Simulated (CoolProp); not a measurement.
A single-stage vapour-compression cycle with the fluid: evaporating at 314.15 K (dew point), condensing at 358.15 K (bubble point), superheat 5 K, subcooling 2 K, compressor efficiency 0.85, no pressure losses. The same conditions are run with several fluids, on thermodynamics alone (safety and materials aside).

Values from CoolProp's reference Helmholtz-energy equation of state of each fluid (R113: Marx 1992; 1-butene: Lemmon 2005; acetone: Lemmon 2006; R245fa: Akasaka 2015; dimethyl carbonate: Zhou 2011; R1234ze(E): Thol 2016).

| fluid | cooling COP | pressure ratio | discharge temperature (K) | refrigerating effect (kJ/kg) | volumetric capacity (kJ/m³) |
|---|---|---|---|---|---|
| R113 | 5.09 | 3.73 | 358.1 | … | 648 |
| 1-butene | … | 2.82 | 363.1 | … | 2720 |
| acetone | 5.41 | 4.23 | 379.9 | 430 | 574 |
| R245fa | 4.79 | 3.45 | 358.6 | 127 | 1790 |
| dimethyl carbonate | 5.42 | 5.47 | 368.4 | … | 180 |
| R1234ze(E) | 4.11 | 2.83 | 364.5 | 93.4 | 3790 |

Problem. Complete the blanks.

Solution. 
- R113, refrigerating effect (kJ/kg): 110
- 1-butene, cooling COP: 4.77
- 1-butene, refrigerating effect (kJ/kg): 244
- dimethyl carbonate, refrigerating effect (kJ/kg): 335

The compression ends wet for: R113.
